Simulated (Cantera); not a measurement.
Standard-state values (1 bar) from the NASA 1993 polynomials, evaluated with Cantera. Values are per mole of reaction as written; species without (g) are pure solids or liquids, kept so even where they would boil at 1 bar. VO: taken at fixed stoichiometry.

VO + 2 NO(g) = N₂O(g) + VO₂(g), with ΔH° = 98.2 kJ and ΔS° = 24.6 J/K at 300 K.

### Question
How far is the shortcut ΔG° ≈ ΔH°(300 K) − T·ΔS°(300 K) from the full temperature-dependent value at 1825, 1875, 1925, 1975, 2025, 2075, 2125, 2175, 2225, 2275, 2325 K?

### Answer
| T (K) | shortcut (kJ) | full (kJ) | difference (kJ) | difference in log10 K | condensed phases |
|---|---|---|---|---|---|
| 1825 | 53.3 | 85.3 | -32.0 | 0.92 | VO(s) |
| 1875 | 52.1 | 85.8 | -33.8 | 0.94 | VO(s) |
| 1925 | 50.9 | 86.4 | -35.5 | 0.96 | VO(s) |
| 1975 | 49.6 | 87.0 | -37.3 | 0.99 | VO(s) |
| 2025 | 48.4 | 87.6 | -39.2 | 1.01 | VO(s) |
| 2075 | 47.2 | 88.5 | -41.4 | 1.04 | VO(l) |
| 2125 | 45.9 | 90.5 | -44.6 | 1.10 | VO(l) |
| 2175 | 44.7 | 92.6 | -47.9 | 1.15 | VO(l) |
| 2225 | 43.5 | 94.6 | -51.1 | 1.20 | VO(l) |
| 2275 | 42.3 | 96.7 | -54.4 | 1.25 | VO(l) |
| 2325 | 41.0 | 98.7 | -57.7 | 1.30 | VO(l) |
The shortcut ignores heat capacities and the phase changes listed.
